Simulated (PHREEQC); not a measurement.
Part of a PHREEQC output (ion-association model, phreeqc.dat) (species under 1e-09 mol/kgw left out):

```
Initial solution 1.

-----------------------------Solution composition------------------------------

	Elements           Molality       Moles

	Ca                5.090e-03   5.090e-03
	Cl                1.278e-02   1.278e-02
	K                 4.885e-03   4.885e-03
	Mg                3.661e-03   3.661e-03
	Mn(2)             5.625e-04   5.625e-04
	Na                1.857e-02   1.857e-02
	S(6)              1.541e-02   1.541e-02
	Zn                1.294e-03   1.294e-03

----------------------------Description of solution----------------------------

                                       pH  =   3.010
                                       pe  =  10.900
    Specific Conductance (µS/cm,  25°C)  = 4231
                        Density (g/cm³)  =   0.99965
                               Volume (L)  =   1.00331
                        Activity of water  =   0.999
                 Ionic strength (mol/kgw)  =   5.529e-02
                       Mass of water (kg)  =   1.000e+00
                 Total alkalinity (eq/kg)  =  -1.729e-03
                       Temperature (°C)  =  25.00
                  Electrical balance (eq)  =   2.812e-03
 Percent error, 100*(Cat-|An|)/(Cat+|An|)  =   3.79
                               Iterations  =   5
                                  Total H  = 1.110142e+02
                                  Total O  = 5.556784e+01

----------------------------Distribution of species----------------------------

                                               Log       Log       Log    mole V
   Species          Molality    Activity  Molality  Activity     Gamma  cm³/mol

   H+              1.150e-03   9.772e-04    -2.939    -3.010    -0.071      0.00
   H2O             5.551e+01   9.990e-01     1.744    -0.000     0.000     18.07
Ca            5.090e-03
   Ca+2            3.643e-03   1.677e-03    -2.438    -2.775    -0.337    -17.60
   CaSO4           1.435e-03   1.453e-03    -2.843    -2.838     0.006      7.50
   CaHSO4+         1.145e-05   9.336e-06    -4.941    -5.030    -0.089     (0)
Cl            1.278e-02
   Cl-             1.275e-02   1.030e-02    -1.894    -1.987    -0.093     18.26
   ZnCl+           1.272e-05   1.030e-05    -4.895    -4.987    -0.092    -13.96
   MnCl+           9.495e-06   7.780e-06    -5.022    -5.109    -0.087     -2.96
   ZnCl2           1.097e-07   1.111e-07    -6.960    -6.954     0.006    102.03
   MnCl2           3.455e-08   3.499e-08    -7.462    -7.456     0.006     85.89
   ZnCl3-          1.587e-09   1.285e-09    -8.800    -8.891    -0.092     16.75
K             4.885e-03
   K+              4.726e-03   3.810e-03    -2.325    -2.419    -0.094      9.18
   KSO4-           1.585e-04   1.305e-04    -3.800    -3.885    -0.085     34.30
Mg            3.661e-03
   Mg+2            2.388e-03   1.128e-03    -2.622    -2.948    -0.326    -21.29
   MgSO4           1.273e-03   1.289e-03    -2.895    -2.890     0.006      5.84
Mn(2)         5.625e-04
   Mn+2            3.943e-04   1.854e-04    -3.404    -3.732    -0.328    -18.65
   MnSO4           1.586e-04   1.606e-04    -3.800    -3.794     0.006     22.54
   MnCl+           9.495e-06   7.780e-06    -5.022    -5.109    -0.087     -2.96
   MnCl2           3.455e-08   3.499e-08    -7.462    -7.456     0.006     85.89
Na            1.857e-02
   Na+             1.813e-02   1.485e-02    -1.742    -1.828    -0.087     -1.20
   NaSO4-          4.408e-04   3.628e-04    -3.356    -3.440    -0.085     15.55
S(6)          1.541e-02
   SO4-2           1.087e-02   4.873e-03    -1.964    -2.312    -0.348     15.28
   CaSO4           1.435e-03   1.453e-03    -2.843    -2.838     0.006      7.50
   MgSO4           1.273e-03   1.289e-03    -2.895    -2.890     0.006      5.84
   HSO4-           5.678e-04   4.630e-04    -3.246    -3.334    -0.089     40.46
   NaSO4-          4.408e-04   3.628e-04    -3.356    -3.440    -0.085     15.55
   ZnSO4           4.191e-04   4.244e-04    -3.378    -3.372     0.006     21.71
   MnSO4           1.586e-04   1.606e-04    -3.800    -3.794     0.006     22.54
   KSO4-           1.585e-04   1.305e-04    -3.800    -3.885    -0.085     34.30
   Zn(SO4)2-2      3.803e-05   1.681e-05    -4.420    -4.774    -0.355    -11.96
   CaHSO4+         1.145e-05   9.336e-06    -4.941    -5.030    -0.089     (0)
Zn            1.294e-03
   Zn+2            8.242e-04   3.715e-04    -3.084    -3.430    -0.346    -24.83
   ZnSO4           4.191e-04   4.244e-04    -3.378    -3.372     0.006     21.71
   Zn(SO4)2-2      3.803e-05   1.681e-05    -4.420    -4.774    -0.355    -11.96
   ZnCl+           1.272e-05   1.030e-05    -4.895    -4.987    -0.092    -13.96
   ZnCl2           1.097e-07   1.111e-07    -6.960    -6.954     0.006    102.03
   ZnCl3-          1.587e-09   1.285e-09    -8.800    -8.891    -0.092     16.75

------------------------------Saturation indices-------------------------------

  Phase               SI** log IAP   log K(298 K,   1 atm)

  Gypsum           -0.51     -5.09   -4.58  CaSO4:2H2O
  H2(g)           -27.87    -30.97   -3.10  H2
  H2O(g)           -1.50     -0.00    1.50  H2O
  Halite           -5.39     -3.82    1.57  NaCl
  Hausmannite     -26.35     34.68   61.03  Mn3O4
  Manganite        -9.14     16.20   25.34  MnOOH
  O2(g)           -27.55    -30.44   -2.89  O2
  Pyrochroite     -12.91      2.29   15.20  Mn(OH)2
  Pyrolusite      -11.27     30.11   41.38  MnO2:H2O
  Sylvite          -5.31     -4.41    0.90  KCl
  Zn(OH)2(e)       -8.91      2.59   11.50  Zn(OH)2

**For a gas, SI = log10(fugacity). Fugacity = pressure * phi / 1 atm.
  For ideal gases, phi = 1.
```

Q: What share of the K does its main species hold, and what mean charge does dissolved K carry?

A: K+ holds 97 % of the K; over all its species the charge per K is 0.94.

This is a speciation only: nothing precipitates in the calculation. Species that the database lacks are ignored. Rows of some solids may be left out of the saturation table.
